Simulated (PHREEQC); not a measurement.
0.5 mol of Fluorapatite (Ca5(PO4)3F) is brought to equilibrium with 1 kg of water holding 0.1 mol/kgw CaCl2, with rising amounts of K2HPO4, at 25 °C. Oxygen is held at 0.21 atm. CO2 from the air is kept out. Solids allowed: Fluorapatite, Fluorite, Portlandite, Hydroxyapatite. Others were left out.

Model: ion-association model, wateq4f.dat, run in PHREEQC.

Problem. Predict Ca+2 (mol/kgw) at K2HPO4 added (mol) = 0.025, 0.0833, 0.0917, 0.1.

Solution. 
```csv
K2HPO4 added (mol),Ca+2 (mol/kgw)
0.025,0.0770
0.0833,0.0315
0.0917,0.0261
0.1,0.0210
```

Species that the database lacks are ignored. H3PO4, which wateq4f.dat lacks, is added to it with the constant of phreeqc.dat.
